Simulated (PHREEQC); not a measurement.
0.2 mol of Celestite (SrSO4) is brought to equilibrium with 1 kg of water, with rising amounts of ZnSO4, at 39 °C. O2 is buffered at 0.21 atm. No CO2 enters from the air. Solids allowed: Celestite, Zn(OH)2(e). Others were left out.

Base run: PHREEQC, ion-association model, phreeqc.dat. Each further column changes one thing. The table gives dissolved Sr (mol/kgw).

```
ZnSO4 added (mol)      base  all activity coefficients set to 1  Davies equation for every ion  database wateq4f.dat
-----------------  --------  ----------------------------------  -----------------------------  --------------------
0                  0.000567                            0.000470                       0.000569              0.000609
0.0417             0.000102                             6.12e-5                       0.000106              0.000116
0.0833              9.44e-5                             5.64e-5                        9.64e-5              0.000108
0.125               9.10e-5                             5.45e-5                        9.13e-5              0.000104
0.167               8.85e-5                             5.35e-5                        8.74e-5              0.000102
0.208               8.64e-5                             5.28e-5                        8.42e-5               9.99e-5
0.25                8.43e-5                             5.24e-5                        8.13e-5               9.79e-5
```

Constants without temperature data keep their 25 °C values here. phreeqc.dat and wateq4f.dat share most of their constants, so their agreement is no independent check. Solids allowed in the column 'database wateq4f.dat': Celestite, Zn(OH)2-e, Zn4(OH)6SO4, Goslarite.
